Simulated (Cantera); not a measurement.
Source: NASA polynomial tables (part measured, part estimated), evaluated in Cantera. Values are per mole of reaction as written; species without (g) are pure solids or liquids, kept so even where they would boil at 1 bar.

2 NH₄Cl ⇌ 2 Cl(g) + 2 NH₃(g) + H₂(g), with ΔH° = 779.8 kJ and ΔS° = 656.5 J/K at 300 K.

### Question
How far is the shortcut ΔG° ≈ ΔH°(300 K) − T·ΔS°(300 K) from the full temperature-dependent value at 448, 498, 548, 598, 648, 698, 748 K?

### Answer
```tsv
T (K)	shortcut (kJ)	full (kJ)	difference (kJ)	difference in log10 K
448	485.7	487.0	-1.3	0.15
498	452.9	455.9	-3.0	0.32
548	420.0	425.1	-5.1	0.48
598	387.2	394.4	-7.2	0.63
648	354.4	363.9	-9.5	0.77
698	321.6	333.6	-12.0	0.90
748	288.7	303.4	-14.7	1.03
```
The shortcut ignores the heat-capacity change of the reaction.
